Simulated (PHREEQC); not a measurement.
Part of a PHREEQC output (ion-association model, phreeqc.dat) (species under 1e-09 mol/kgw left out):

```
Initial solution 1.

-----------------------------Solution composition------------------------------

	Elements           Molality       Moles

	C(4)              1.200e-04   1.200e-04
	K                 2.400e-04   2.400e-04
	N(-3)             3.000e-03   3.000e-03
	Si                1.800e-08   1.800e-08

----------------------------Description of solution----------------------------

                                       pH  =  10.393      Charge balance
                                       pe  =   4.000
    Specific Conductance (µS/cm,  25°C)  = 93
                        Density (g/cm³)  =   0.99704
                               Volume (L)  =   1.00304
                        Activity of water  =   1.000
                 Ionic strength (mol/kgw)  =   5.104e-04
                       Mass of water (kg)  =   1.000e+00
                 Total alkalinity (eq/kg)  =   3.240e-03
                       Total CO2 (mol/kg)  =   1.200e-04
                       Temperature (°C)  =  25.00
                  Electrical balance (eq)  =  -5.421e-20
 Percent error, 100*(Cat-|An|)/(Cat+|An|)  =  -0.00
                               Iterations  =   8
                                  Total H  = 1.110219e+02
                                  Total O  = 5.550683e+01

----------------------------Distribution of species----------------------------

                                               Log       Log       Log    mole V
   Species          Molality    Activity  Molality  Activity     Gamma  cm³/mol

   OH-             2.569e-04   2.503e-04    -3.590    -3.601    -0.011     -4.12
   H2O             5.551e+01   9.999e-01     1.744    -0.000     0.000     18.07
C(4)          1.200e-04
   CO3-2           6.672e-05   6.025e-05    -4.176    -4.220    -0.044     -5.31
   HCO3-           5.328e-05   5.194e-05    -4.273    -4.285    -0.011     24.67
   CO2             4.720e-09   4.721e-09    -8.326    -8.326     0.000     34.43
K             2.400e-04
   K+              2.400e-04   2.339e-04    -3.620    -3.631    -0.011      9.00
N(-3)         3.000e-03
   NH3             2.796e-03   2.797e-03    -2.553    -2.553     0.000     24.42
   NH4+            2.036e-04   1.984e-04    -3.691    -3.702    -0.011     17.95
Si            1.800e-08
   H3SiO4-         1.418e-08   1.382e-08    -7.848    -7.859    -0.011     27.97
   H4SiO4          3.790e-09   3.790e-09    -8.421    -8.421     0.000     52.08

------------------------------Saturation indices-------------------------------

  Phase               SI** log IAP   log K(298 K,   1 atm)

  Chalcedony       -4.87     -8.42   -3.55  SiO2
  CO2(g)           -6.86     -8.33   -1.47  CO2
  H2(g)           -28.84    -31.94   -3.10  H2
  H2O(g)           -1.50     -0.00    1.50  H2O
  NH3(g)           -4.35     -2.55    1.80  NH3
  O2(g)           -25.61    -28.51   -2.89  O2
  Quartz           -4.44     -8.42   -3.98  SiO2
  SiO2(a)          -5.71     -8.42   -2.71  SiO2

**For a gas, SI = log10(fugacity). Fugacity = pressure * phi / 1 atm.
  For ideal gases, phi = 1.
```

Q: What share of the Si does its main species hold, and what mean charge does dissolved Si carry?

A: H3SiO4- holds 79 % of the Si; over all its species the charge per Si is -0.79.

Precipitation was switched off in this run. Complexes and solids missing from the database can't appear. Rows of some solids may be left out of the saturation table. The pe isn't typed and stays at its default of 4, so the indices of metals, sulfur and redox gases mean little.
